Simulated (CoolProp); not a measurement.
A single-stage vapour-compression cycle with the fluid: evaporating at 201.15 K (dew point), condensing at 262.15 K (bubble point), superheat 2 K, subcooling 2 K, compressor efficiency 0.8, no pressure losses. The same conditions are run with several fluids, on thermodynamics alone (safety and materials aside).

The numbers come from the reference Helmholtz-energy equation of state of each fluid (CHF3 (R23): Penoncello 2003; nitrous oxide: Lemmon 2006; CH3F (R41): Lemmon 2006; carbonyl sulfide: Lemmon 2006; propylene: Lemmon 2013; fluoroethane (R161): Wu 2012) in CoolProp.

```tsv
fluid	cooling COP	pressure ratio	discharge temperature (K)	refrigerating effect (kJ/kg)	volumetric capacity (kJ/m³)
CHF3 (R23)	1.85	10.5	(withheld)	151	(withheld)
nitrous oxide	1.86	9.41	(withheld)	247	1670
CH3F (R41)	1.92	10.5	376.2	351	1060
carbonyl sulfide	2.05	14.2	387.9	(withheld)	297
propylene	2.09	(withheld)	322.9	(withheld)	243
fluoroethane (R161)	2.09	19.7	347.7	346	(withheld)
```

Q: What belongs in the gaps?

A: 
- CHF3 (R23), discharge temperature (K): 334.2
- CHF3 (R23), volumetric capacity (kJ/m³): 1160
- nitrous oxide, discharge temperature (K): 368.4
- carbonyl sulfide, refrigerating effect (kJ/kg): 254
- propylene, pressure ratio: 14.5
- propylene, refrigerating effect (kJ/kg): 336
- fluoroethane (R161), volumetric capacity (kJ/m³): 150
